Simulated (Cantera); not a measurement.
An adiabatic, constant-pressure homogeneous reactor starts with 8.53 % CH4, 1.54 % C2H6, 2.56 % C3H8, 16.0 % O2, 60.2 % N2, 11.1 % H2O, at 1773 K and 38000 Pa.

Detailed kinetics in Cantera: GRI-Mech 3.0 (53 species, 325 reactions). GRI-Mech 3.0 was tuned for natural gas; its chemistry of propane as a main component is partial and can be far from experiment.

x: mole fraction; the columns are a selection and need not sum to one.

```
t (s)     T (K)     x CH4    x C2H6    x C3H8    x CH2O   x H2O2
--------  -----  --------  --------  --------  --------  -------
1.00e-6    1764    0.0851    0.0150    0.0246   5.14e-6  4.33e-7
2.64e-6    1749    0.0846    0.0144    0.0228   7.72e-5  3.47e-6
6.96e-6    1723    0.0826    0.0128    0.0181  0.000772  7.33e-6
1.84e-5    1719    0.0765   0.00996   0.00847   0.00318  9.70e-6
4.84e-5    1922    0.0461   0.00101   3.83e-5   0.00292  1.10e-5
0.000128   2589         ?         ?  1.27e-11         ?        ?
0.000337   2591   8.45e-5  3.72e-10    <1e-12   2.55e-6  3.33e-9
0.000890   2569   3.44e-9    <1e-12    <1e-12   5.00e-9  4.68e-9
0.00235    2536  2.61e-12    <1e-12    <1e-12   3.81e-9  6.84e-9
0.00619    2520  1.69e-12    <1e-12    <1e-12   3.47e-9  7.84e-9
0.0163     2518  1.65e-12    <1e-12    <1e-12   3.46e-9  7.89e-9
0.0431     2518  1.66e-12    <1e-12    <1e-12   3.46e-9  7.88e-9
0.114      2518  1.66e-12    <1e-12    <1e-12   3.46e-9  7.87e-9
0.300      2518  1.66e-12    <1e-12    <1e-12   3.46e-9  7.87e-9
```

Question: Complete the blanks.

Answer: 
- 0.000128, x CH4: 0.000688
- 0.000128, x C2H6: 3.17e-8
- 0.000128, x CH2O: 3.20e-5
- 0.000128, x H2O2: 7.03e-9
